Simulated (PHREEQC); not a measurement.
Part of a PHREEQC output (ion-association model, phreeqc.dat) (species under 1e-09 mol/kgw left out):

```
Initial solution 1.

-----------------------------Solution composition------------------------------

	Elements           Molality       Moles

	N(5)              2.500e-04   2.500e-04
	P                 3.300e-02   3.300e-02

----------------------------Description of solution----------------------------

                                       pH  =   1.925      Charge balance
                                       pe  =   4.000
    Specific Conductance (µS/cm,  25°C)  = 4637
                        Density (g/cm³)  =   0.99890
                               Volume (L)  =   1.00436
                        Activity of water  =   0.999
                 Ionic strength (mol/kgw)  =   1.314e-02
                       Mass of water (kg)  =   1.000e+00
                 Total alkalinity (eq/kg)  =  -3.325e-02
                       Temperature (°C)  =  25.00
                  Electrical balance (eq)  =   2.457e-16
 Percent error, 100*(Cat-|An|)/(Cat+|An|)  =   0.00
                               Iterations  =   9
                                  Total H  = 1.111117e+02
                                  Total O  = 5.563897e+01

----------------------------Distribution of species----------------------------

                                               Log       Log       Log    mole V
   Species          Molality    Activity  Molality  Activity     Gamma  cm³/mol

   H+              1.314e-02   1.188e-02    -1.881    -1.925    -0.044      0.00
   H2O             5.551e+01   9.992e-01     1.744    -0.000     0.000     18.07
N(5)          2.500e-04
   NO3-            2.500e-04   2.215e-04    -3.602    -3.655    -0.053     29.57
P             3.300e-02
   H3PO4           2.011e-02   2.017e-02    -1.697    -1.695     0.001     47.41
   H2PO4-          1.289e-02   1.153e-02    -1.890    -1.938    -0.049     33.30
   HPO4-2          9.474e-08   6.022e-08    -7.023    -7.220    -0.197      7.02

------------------------------Saturation indices-------------------------------

  Phase               SI** log IAP   log K(298 K,   1 atm)

  H2(g)           -11.90    -15.00   -3.10  H2
  H2O(g)           -1.50     -0.00    1.50  H2O
  O2(g)           -59.49    -62.38   -2.89  O2

**For a gas, SI = log10(fugacity). Fugacity = pressure * phi / 1 atm.
  For ideal gases, phi = 1.
```

Q: What share of the P does its main species hold, and what mean charge does dissolved P carry?

A: H3PO4 holds 61 % of the P; over all its species the charge per P is -0.39.

Precipitation was switched off in this run. Rows of some solids may be left out of the saturation table. The pe isn't typed and stays at its default of 4, so the indices of metals, sulfur and redox gases mean little.
